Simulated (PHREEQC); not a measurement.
0.052 mol of Pyrite (FeS2) reacts with 1 kg of water at 25 °C by the database's rate law, with log area 0.9 (m² per mol), exponents 0.67, 0.5 (O2) and -0.11 (H+). Oxygen is held at 0.21 atm. No CO2 enters from the air. Solids allowed: Hematite. Others were left out.

Equilibrium calculation in PHREEQC: ion-association model, phreeqc.dat.

```
time (s)    pH  dissolved Fe (mol/kgw)  dissolved S (mol/kgw)  Hematite (mol)
--------  ----  ----------------------  ---------------------  --------------
70000     4.39                9.84e-13                2.06e-5         5.15e-6
111000    4.21                1.58e-12                3.12e-5         7.80e-6
176000    4.03                2.59e-12                4.73e-5         1.18e-5
279000    3.85                4.41e-12                7.16e-5         1.79e-5
442000    3.68                7.84e-12               0.000108         2.71e-5
700000    3.50                1.48e-11               0.000164         4.10e-5
1110000   3.33                3.03e-11               0.000248         6.21e-5
2790000   2.98                1.82e-10               0.000570        0.000142
4420000   2.81                5.49e-10               0.000863        0.000216
7000000   2.64                 1.86e-9                0.00131        0.000326
1.11e7    2.48                 6.82e-9                0.00198        0.000494
1.76e7    2.32                 2.57e-8                0.00299        0.000748
2.79e7    2.16                 9.62e-8                0.00452         0.00113
4.42e7    2.01                 3.54e-7                0.00681         0.00170
7.00e7    1.86                 1.26e-6                 0.0102         0.00256
```

Hematite from the start (pH 4.39).
